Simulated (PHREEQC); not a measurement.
PHREEQC input (ion-association model, phreeqc.dat):

```
SOLUTION 1
  temp 25
  units mmol/kgw
  pH 7 charge
  S(6) 2.7
  Fe(2) 2.7
  Cl 1.28
  Ca 0.64
END
```

Output (species under 1e-10 mol/kgw left out):

```
Initial solution 1.

-----------------------------Solution composition------------------------------

	Elements           Molality       Moles

	Ca                6.400e-04   6.400e-04
	Cl                1.280e-03   1.280e-03
	Fe(2)             2.700e-03   2.700e-03
	S(6)              2.700e-03   2.700e-03

----------------------------Description of solution----------------------------

                                       pH  =   6.180      Charge balance
                                       pe  =   4.000
    Specific Conductance (µS/cm,  25°C)  = 668
                        Density (g/cm³)  =   0.99752
                               Volume (L)  =   1.00297
                        Activity of water  =   1.000
                 Ionic strength (mol/kgw)  =   1.075e-02
                       Mass of water (kg)  =   1.000e+00
                 Total alkalinity (eq/kg)  =   7.775e-15
                       Temperature (°C)  =  25.00
                  Electrical balance (eq)  =   5.782e-13
 Percent error, 100*(Cat-|An|)/(Cat+|An|)  =   0.00
                               Iterations  =   4
                                  Total H  = 1.110124e+02
                                  Total O  = 5.551702e+01

----------------------------Distribution of species----------------------------

                                               Log       Log       Log    mole V
   Species          Molality    Activity  Molality  Activity     Gamma  cm³/mol

   H+              7.255e-07   6.610e-07    -6.139    -6.180    -0.040      0.00
   OH-             1.707e-08   1.531e-08    -7.768    -7.815    -0.047     -4.03
   H2O             5.551e+01   9.999e-01     1.744    -0.000     0.000     18.07
Ca            6.400e-04
   Ca+2            5.465e-04   3.619e-04    -3.262    -3.441    -0.179    -17.92
   CaSO4           9.348e-05   9.371e-05    -4.029    -4.028     0.001      7.50
   CaHSO4+         4.529e-10   4.071e-10    -9.344    -9.390    -0.046     (0)
   CaOH+           1.011e-10   9.086e-11    -9.995   -10.042    -0.046     (0)
Cl            1.280e-03
   Cl-             1.277e-03   1.147e-03    -2.894    -2.941    -0.047     18.14
   FeCl+           2.702e-06   2.429e-06    -5.568    -5.615    -0.046     (0)
Fe(2)         2.700e-03
   Fe+2            2.300e-03   1.535e-03    -2.638    -2.814    -0.176    -21.92
   FeSO4           3.964e-04   3.974e-04    -3.402    -3.401     0.001     18.97
   FeCl+           2.702e-06   2.429e-06    -5.568    -5.615    -0.046     (0)
   FeOH+           8.148e-07   7.343e-07    -6.089    -6.134    -0.045     (0)
   FeHSO4+         1.921e-09   1.727e-09    -8.717    -8.763    -0.046     (0)
S(6)          2.700e-03
   SO4-2           2.210e-03   1.456e-03    -2.656    -2.837    -0.181     14.78
   FeSO4           3.964e-04   3.974e-04    -3.402    -3.401     0.001     18.97
   CaSO4           9.348e-05   9.371e-05    -4.029    -4.028     0.001      7.50
   HSO4-           1.041e-07   9.357e-08    -6.983    -7.029    -0.046     40.34
   FeHSO4+         1.921e-09   1.727e-09    -8.717    -8.763    -0.046     (0)
   CaHSO4+         4.529e-10   4.071e-10    -9.344    -9.390    -0.046     (0)

------------------------------Saturation indices-------------------------------

  Phase               SI** log IAP   log K(298 K,   1 atm)

  Gypsum           -1.70     -6.28   -4.58  CaSO4:2H2O
  H2(g)           -20.41    -23.51   -3.10  H2
  H2O(g)           -1.50     -0.00    1.50  H2O
  Melanterite      -3.44     -5.65   -2.21  FeSO4:7H2O
  O2(g)           -42.47    -45.36   -2.89  O2

**For a gas, SI = log10(fugacity). Fugacity = pressure * phi / 1 atm.
  For ideal gases, phi = 1.
```

No solid was allowed to form. Rows of some solids may be left out of the saturation table. The pe isn't typed and stays at its default of 4, so the indices of metals, sulfur and redox gases mean little.
